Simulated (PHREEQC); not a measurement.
PHREEQC input (ion-association model, phreeqc.dat):

```
SOLUTION 1
  temp 21
  units mol/kgw
  pH 7 charge
  N(5) 0.0158
  Cu(2) 0.0079
  S(6) 0.19
  B 0.00087
END
```

Output (species under 1e-08 mol/kgw left out):

```
Initial solution 1.

-----------------------------Solution composition------------------------------

	Elements           Molality       Moles

	B                 8.700e-04   8.700e-04
	Cu(2)             7.900e-03   7.900e-03
	N(5)              1.580e-02   1.580e-02
	S(6)              1.900e-01   1.900e-01

----------------------------Description of solution----------------------------

                                       pH  =   0.759      Charge balance
                                       pe  =   4.000
    Specific Conductance (µS/cm,  21°C)  = 63149
                        Density (g/cm³)  =   1.01079
                               Volume (L)  =   1.00928
                        Activity of water  =   0.993
                 Ionic strength (mol/kgw)  =   2.661e-01
                       Mass of water (kg)  =   1.000e+00
                 Total alkalinity (eq/kg)  =  -3.800e-01
                       Temperature (°C)  =  21.00
                  Electrical balance (eq)  =   8.396e-16
 Percent error, 100*(Cat-|An|)/(Cat+|An|)  =   0.00
                               Iterations  =   9
                                  Total H  = 1.113950e+02
                                  Total O  = 5.631623e+01

----------------------------Distribution of species----------------------------

                                               Log       Log       Log    mole V
   Species          Molality    Activity  Molality  Activity     Gamma  cm³/mol

   H+              2.209e-01   1.740e-01    -0.656    -0.759    -0.104      0.00
   H2O             5.551e+01   9.926e-01     1.744    -0.003     0.000     18.05
B             8.700e-04
   H3BO3           8.700e-04   9.250e-04    -3.060    -3.034     0.027     38.91
Cu(2)         7.900e-03
   Cu+2            5.534e-03   1.676e-03    -2.257    -2.776    -0.519    -25.67
   CuSO4           2.366e-03   2.516e-03    -2.626    -2.599     0.027     12.56
N(5)          1.580e-02
   NO3-            1.580e-02   1.060e-02    -1.801    -1.975    -0.173     29.56
S(6)          1.900e-01
   HSO4-           1.591e-01   1.174e-01    -0.798    -0.930    -0.132     40.41
   SO4-2           2.855e-02   7.561e-03    -1.544    -2.121    -0.577     15.72
   CuSO4           2.366e-03   2.516e-03    -2.626    -2.599     0.027     12.56

------------------------------Saturation indices-------------------------------

  Phase               SI** log IAP   log K(294 K,   1 atm)

  H2(g)            -9.56    -12.65   -3.09  H2
  H2O(g)           -1.61     -0.00    1.61  H2O
  O2(g)           -65.53    -68.39   -2.86  O2

**For a gas, SI = log10(fugacity). Fugacity = pressure * phi / 1 atm.
  For ideal gases, phi = 1.
```

No solid was allowed to form. Rows of some solids may be left out of the saturation table. The pe isn't typed and stays at its default of 4, so the indices of metals, sulfur and redox gases mean little.
